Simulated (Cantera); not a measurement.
A closed system holds: 1 mol Si, 0.024 mol O2, 41 mol N2, equilibrated at 1.00 bar.

These are equilibrium values from Cantera (NASA tables, ideal gas, pure condensed phases), not measurements of a reactor. Candidate condensed phases: Si, SiO2, Si2N2O, Si3N4; 16 gas species. Mutual solubility and eutectic melting of coexisting phases are not modelled. Rates play no part.

Over these rows the condensed part is Si2N2O(s) + Si3N4(s). Partial pressures as log10 of bar:

| T (K) | 1000/T (1/K) | log p SiO | log p N2 |
|---|---|---|---|
| 1525 | 0.6557 | -7.17 | 0.00 |
| 1575 | 0.6349 | ? | 0.00 |
| 1625 | 0.6154 | -5.96 | 0.00 |
| 1675 | 0.5970 | -5.41 | 0.00 |
| 1725 | 0.5797 | -4.89 | 0.00 |
| 1775 | 0.5634 | -4.40 | 0.00 |

Task: Fit log p(SiO) = a + b·(1000/T) to the five rows, give the apparent enthalpy, and predict the row at 1575 K.

Result: Means: 1000/T = 0.6022, log p = -5.566. Sxy = -0.152277, Sxx = 0.0050752, so b = -30.00 and a = -5.566 − (-30.00)×0.6022 = 12.50.
Apparent enthalpy: −19.145 × (-30.00) = 574 kJ/mol. With the condensed phases at unit activity, Si2N2O(s) = SiO(g) + 1/3 Si3N4(s) + 1/3 N2(g) links this pressure to the main gases: over the six rows their terms move log p by +0.00 in all, so the slope is close to that reaction's ΔH°. The five rows lie within 0.01 of the line.
Prediction at 1575 K: 12.50 + (-30.00)×0.6349 = -6.55. The computed value is -6.55, 0.00 from the line.
